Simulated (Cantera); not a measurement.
Input: 1 mol CHF3, 0.17 mol H2, at 2798 K and 1.00 bar.

Method: chemical equilibrium by Gibbs-energy minimisation in Cantera with the NASA 1993 tables (ideal gas, pure condensed phases). Candidate condensed phases: C, C6H6, C7H8, C8H18; 95 gas species. The tables' values for C2F4 are old estimates; treat these amounts as uncertain. Gases not in the tables: C2F6 and larger saturated fluorocarbons. Equilibrium is a limit: real reactors are often held back by kinetics, nucleation or transport.

Base state: HF 0.605, CF2 0.226, F 0.114, CF4 0.0359, CF3 0.0110, CF 0.00835, H 0.000147, C2F2 6.85e-5 (mole fractions); condensed: C(graphite).

Problem. What changes in the equilibrium state with this change: CHF3 replaced by CF4?

Solution. 
```tsv
species	before	after
F	0.114	0.308
CF4	0.0359	0.261
CF2	0.226	0.223
HF	0.605	0.175
CF3	0.0110	0.0295
C3	3.08e-5	7.35e-8
H	0.000147	1.57e-5
C(graphite), mol	0.377	0
```
